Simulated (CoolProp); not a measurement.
The numbers come from the reference Helmholtz-energy equation of state, Akasaka 2012 in CoolProp.

Question: For CF3OCH3 (HFE-143m), give the phase and the cp (kJ/(kg K)), cv (kJ/(kg K)), expansivity (1/kK) at 420 K and 0.423 MPa; 420 K and 2.88 MPa.

Answer: 
- 420 K and 0.423 MPa: gas; cp 1.14, cv 1.04, expansivity 2.66
- 420 K and 2.88 MPa: gas; cp 1.35, cv 1.09, expansivity 5.50
